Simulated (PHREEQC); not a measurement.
Part of a PHREEQC output (ion-association model, wateq4f.dat) (species under 1e-09 mol/kgw left out):

```
Initial solution 1.

-----------------------------Solution composition------------------------------

	Elements           Molality       Moles

	Cs                9.400e-03   9.400e-03
	Na                3.200e-02   3.200e-02
	Si                1.600e-02   1.600e-02

----------------------------Description of solution----------------------------

                                       pH  =  10.992      Charge balance
                                       pe  =   4.000
                        Activity of water  =   0.999
                 Ionic strength (mol/kgw)  =   4.326e-02
                       Mass of water (kg)  =   1.000e+00
                 Total alkalinity (eq/kg)  =   4.140e-02
                       Temperature (°C)  =  75.00
                  Electrical balance (eq)  =  -1.586e-13
 Percent error, 100*(Cat-|An|)/(Cat+|An|)  =  -0.00
                               Iterations  =   7
                                  Total H  = 1.110825e+02
                                  Total O  = 5.559397e+01

----------------------------Distribution of species----------------------------

                                               Log       Log       Log    mole V
   Species          Molality    Activity  Molality  Activity     Gamma  cm³/mol

   OH-             2.375e-02   1.912e-02    -1.624    -1.719    -0.094     (0)
   H2O             5.551e+01   9.986e-01     1.744    -0.001     0.000     18.48
Cs            9.400e-03
   Cs+             9.400e-03   7.643e-03    -2.027    -2.117    -0.090     (0)
Na            3.200e-02
   Na+             3.200e-02   2.610e-02    -1.495    -1.583    -0.088     (0)
Si            1.600e-02
   H3SiO4-         1.392e-02   1.127e-02    -1.856    -1.948    -0.092     (0)
   H2SiO4-2        1.863e-03   8.504e-04    -2.730    -3.070    -0.341     (0)
   H4SiO4          2.128e-04   2.149e-04    -3.672    -3.668     0.004     (0)

------------------------------Saturation indices-------------------------------

  Phase               SI** log IAP   log K(348 K,   1 atm)

  Chalcedony       -0.61     -3.67   -3.05  SiO2
  Cristobalite     -0.66     -3.67   -3.01  SiO2
  H2(g)           -29.98    -33.32   -3.34  H2
  H2O(g)           -0.40     -0.00    0.40  H2O
  O2(g)            -8.83    -11.93   -3.10  O2
  Quartz           -0.32     -3.67   -3.35  SiO2
  Silicagel        -1.12     -3.67   -2.55  SiO2
  SiO2(a)          -1.31     -3.67   -2.36  SiO2

**For a gas, SI = log10(fugacity). Fugacity = pressure * phi / 1 atm.
  For ideal gases, phi = 1.
```

Question: What share of the Si does its main species hold, and what mean charge does dissolved Si carry?

Answer: H3SiO4- holds 87 % of the Si; over all its species the charge per Si is -1.10.

No solid was allowed to form. Away from 25 °C the constants follow the database's enthalpies or fits; those with neither stay at their 25 °C values. Rows of some solids may be left out of the saturation table. The pe isn't typed and stays at its default of 4, so the indices of metals, sulfur and redox gases mean little. Solids whose constants lack an enthalpy keep their 25 °C log K in the table.
